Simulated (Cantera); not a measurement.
**Fluorocarbon and chlorocarbon gases: c-C4F8 + F2 + Si**

Input: 1 mol c-C4F8, 0.29 mol F2, 0.014 mol Si, equilibrated at 2675 K and 22000 Pa.

These are equilibrium values from Cantera (NASA tables, ideal gas, pure condensed phases), not measurements of a reactor. Candidate condensed phases: C, Si, SiC; 23 gas species. The feed counts by its element totals alone. The tables' values for C2F4, SiF3 are old estimates; treat these amounts as uncertain. Gases not in the tables: C2F6 and larger saturated fluorocarbons. Equilibrium is a limit: real reactors are often held back by kinetics, nucleation or transport.

x(CF2): 0.553
x(F): 0.264
x(CF4): 0.137
x(CF3): 0.0284
x(CF): 0.0142
x(SiF4): 0.00330
x(C2F2): 0.000110
x(C2F4): 5.42e-5
x(C3): 2.86e-5
n(C(graphite)): 0.904 mol
gas amount: 4.223 mol
log10 activity of Si(l) (absent): -14.75
